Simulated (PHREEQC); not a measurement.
Part of a PHREEQC output (ion-association model, phreeqc.dat) (species under 1e-09 mol/kgw left out):

```
Initial solution 1.

-----------------------------Solution composition------------------------------

	Elements           Molality       Moles

	Fe(3)             4.300e-05   4.300e-05
	N(5)              1.290e-04   1.290e-04
	S(6)              3.200e-03   3.200e-03

----------------------------Description of solution----------------------------

                                       pH  =   2.293      Charge balance
                                       pe  =   4.000
    Specific Conductance (µS/cm,  25°C)  = 2190
                        Density (g/cm³)  =   0.99729
                               Volume (L)  =   1.00304
                        Activity of water  =   1.000
                 Ionic strength (mol/kgw)  =   7.900e-03
                       Mass of water (kg)  =   1.000e+00
                 Total alkalinity (eq/kg)  =  -6.486e-03
                       Temperature (°C)  =  25.00
                  Electrical balance (eq)  =   2.255e-17
 Percent error, 100*(Cat-|An|)/(Cat+|An|)  =   0.00
                               Iterations  =  13
                                  Total H  = 1.110188e+02
                                  Total O  = 5.551941e+01

----------------------------Distribution of species----------------------------

                                               Log       Log       Log    mole V
   Species          Molality    Activity  Molality  Activity     Gamma  cm³/mol

   H+              5.536e-03   5.097e-03    -2.257    -2.293    -0.036      0.00
   H2O             5.551e+01   9.998e-01     1.744    -0.000     0.000     18.07
Fe(3)         4.300e-05
   FeSO4+          3.405e-05   3.108e-05    -4.468    -4.507    -0.040     (0)
   Fe+3            3.743e-06   1.779e-06    -5.427    -5.750    -0.323     (0)
   FeOH+2          3.243e-06   2.253e-06    -5.489    -5.647    -0.158     (0)
   Fe(SO4)2-       1.190e-06   1.084e-06    -5.925    -5.965    -0.040     (0)
   FeHSO4+2        6.156e-07   4.242e-07    -6.211    -6.372    -0.162     (0)
   Fe(OH)2+        1.601e-07   1.463e-07    -6.795    -6.835    -0.039     (0)
N(5)          1.290e-04
   NO3-            1.290e-04   1.172e-04    -3.889    -3.931    -0.042     29.54
S(6)          3.200e-03
   SO4-2           2.296e-03   1.594e-03    -2.639    -2.798    -0.159     14.73
   HSO4-           8.669e-04   7.898e-04    -3.062    -3.102    -0.040     40.33
   FeSO4+          3.405e-05   3.108e-05    -4.468    -4.507    -0.040     (0)
   Fe(SO4)2-       1.190e-06   1.084e-06    -5.925    -5.965    -0.040     (0)
   FeHSO4+2        6.156e-07   4.242e-07    -6.211    -6.372    -0.162     (0)

------------------------------Saturation indices-------------------------------

  Phase               SI** log IAP   log K(298 K,   1 atm)

  Fe(OH)3(a)       -3.76      1.13    4.89  Fe(OH)3
  Goethite          2.13      1.13   -1.00  FeOOH
  H2(g)           -12.63    -15.74   -3.10  H2
  H2O(g)           -1.50     -0.00    1.50  H2O
  Hematite          6.26      2.26   -4.01  Fe2O3
  O2(g)           -58.02    -60.91   -2.89  O2

**For a gas, SI = log10(fugacity). Fugacity = pressure * phi / 1 atm.
  For ideal gases, phi = 1.
```

**Question.** What share of the Fe does its main species hold, and what mean charge does dissolved Fe carry?

**Answer.** FeSO4+ holds 79 % of the Fe; over all its species the charge per Fe is 1.21.

No solid was allowed to form. The solution is supersaturated, for example in Hematite (slow to form), Goethite (slow to form), so a real one may precipitate; this is no full list. Rows of some solids may be left out of the saturation table. The pe isn't typed and stays at its default of 4, so the indices of metals, sulfur and redox gases mean little.
